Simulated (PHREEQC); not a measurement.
Model water analysis in mmol/kgw, 25 °C, pH 6.25, pe 8.8: Na 0.00208; K 0.044; Ca 0.0192; Mg 0.0184; Cl 0.103; S(6) 0.00427; Alkalinity (meq/kgw) 0.0118; Sr 0.00038; Ni 7.94e-05; Ba 0.000833; Br 0.000246.

Valence states are taken as typed.

All values are PHREEQC results (ion-association model, wateq4f.dat), not measurements.

Each row changes one thing in this solution. Precipitation was switched off in this run.

| case | CO2 (mol/kgw) | HCO3- (mol/kgw) | MgSO4 (mol/kgw) | CaSO4 (mol/kgw) | CaHCO3+ (mol/kgw) | MgHCO3+ (mol/kgw) | SI of Barite (BaSO4) | SI of Celestite (SrSO4) |
|---|---|---|---|---|---|---|---|---|
| as made | 1.54e-5 | 1.23e-5 | 1.62e-8 | 1.44e-8 | 2.85e-9 | 2.50e-9 | -1.53 | -5.21 |
| all concentrations times 4 at the same typed pH | 5.85e-5 | 4.76e-5 | … | 2.01e-7 | 4.14e-8 | 3.64e-8 | -0.39 | -4.07 |
| temperature from 25 to 30 °C at the same typed pH | … | 1.23e-5 | … | 1.50e-8 | 3.04e-9 | 2.56e-9 | … | -5.20 |
| Ni from 7.94e-05 to 3.97e-05 mmol/kgw | 1.54e-5 | 1.23e-5 | 1.62e-8 | 1.44e-8 | 2.85e-9 | 2.50e-9 | -1.53 | -5.21 |
| pH from 6.25 to 5.95 at the same alkalinity | 3.21e-5 | … | 1.62e-8 | 1.44e-8 | 2.98e-9 | 2.62e-9 | -1.53 | -5.21 |

### Question
What belongs in the gaps?

### Answer

- all concentrations times 4 at the same typed pH, MgSO4 (mol/kgw): 2.27e-7
- temperature from 25 to 30 °C at the same typed pH, CO2 (mol/kgw): 1.45e-5
- temperature from 25 to 30 °C at the same typed pH, MgSO4 (mol/kgw): 1.84e-8
- temperature from 25 to 30 °C at the same typed pH, SI of Barite (BaSO4): -1.61
- pH from 6.25 to 5.95 at the same alkalinity, HCO3- (mol/kgw): 1.29e-5

Complexes and solids missing from the database can't appear.
